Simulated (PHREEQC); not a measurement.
A solution holds 55 mmol/kgw HF, 0.081 mmol/kgw NH4F and 1.5 mmol/kgw H4SiO4, at 40 °C. Closed to the air; pH follows from the charge balance.

All values are PHREEQC results (ion-association model, phreeqc.dat), not measurements.

Problem. Give the saturation index SI = log(IAP/K) of Quartz (SiO2), Chalcedony (SiO2), before anything precipitates. Which could form?

Solution. Quartz -5.13; Chalcedony -5.51. All of them are undersaturated. (pH 2.19.)

Constants without temperature data keep their 25 °C values here. SiF6-2 is the database's only silicon fluoride.
